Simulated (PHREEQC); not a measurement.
0.25 mol of Pyrite (FeS2) reacts with 1 kg of water holding 4.1 mmol/kgw Na2SO4 at 25 °C by the database's rate law, with log area 0.6 (m² per mol), exponents 0.67, 0.5 (O2) and -0.11 (H+). O2 is buffered at 0.21 atm. The system is closed to CO2. Only these solids could form: Hematite.

Computed with PHREEQC (ion-association model, phreeqc.dat).

```
time (s)    pH  dissolved Fe (mol/kgw)  dissolved S (mol/kgw)  Hematite (mol)
--------  ----  ----------------------  ---------------------  --------------
700       5.98                2.77e-14                0.00410         1.81e-7
1110      5.80                4.06e-14                0.00410         2.75e-7
1760      5.62              (withheld)                0.00410         4.17e-7
4420      5.26                1.37e-13                0.00410         9.58e-7
7000      5.08                2.08e-13                0.00411         1.45e-6
11100     4.89                3.20e-13                0.00411         2.20e-6
27900     4.53                7.87e-13                0.00412         5.06e-6
44200     4.35                1.27e-12                0.00413         7.67e-6
70000     4.17              (withheld)                0.00415         1.16e-5
111000    3.99                3.80e-12                0.00417         1.76e-5
176000    3.81                7.28e-12                0.00421         2.66e-5
442000    3.45              (withheld)                0.00434         6.11e-5
700000    3.28                9.55e-11                0.00447         9.24e-5
```

Q: Fill in the missing entries.

A: 
- 1760, dissolved Fe (mol/kgw): 6.03e-14
- 70000, dissolved Fe (mol/kgw): 2.14e-12
- 442000, dissolved Fe (mol/kgw): 3.64e-11

Species that the database lacks are ignored.
